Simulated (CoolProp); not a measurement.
Vapour-liquid equilibrium of R134a (1) + CF3OCH3 (HFE-143m) (2) at 265.6 K; x and y are mole fractions of (1).

The numbers come from the multi-fluid Helmholtz-energy mixture model, Tillner-Roth 1994 and Akasaka 2012; pair parameters Bell 2016 in CoolProp.

```
x     bubble pressure, mixture model (kPa)  bubble pressure, Raoult's law (kPa)  y, mixture model  y, Raoult's law
----  ------------------------------------  -----------------------------------  ----------------  ---------------
0.05                                 196.7                                195.9             0.059            0.056
0.2                                  202.4                                199.8             0.226            0.221
0.35                                 207.3                                203.7             0.381            0.379
0.5                                  211.4                                207.7             0.528            0.532
0.65                                 214.8                                211.6             0.671            0.678
0.8                                  217.7                                215.5             0.812            0.819
0.95                                 220.1                                219.4             0.953            0.956
```

The largest gap from Raoult's law is +1.8 % in bubble pressure, at x = 0.5. No azeotrope shows between x = 0.05 and 0.95.

Pair parameters are fitted to limited data, so mixtures are less certain than the pure fluids.
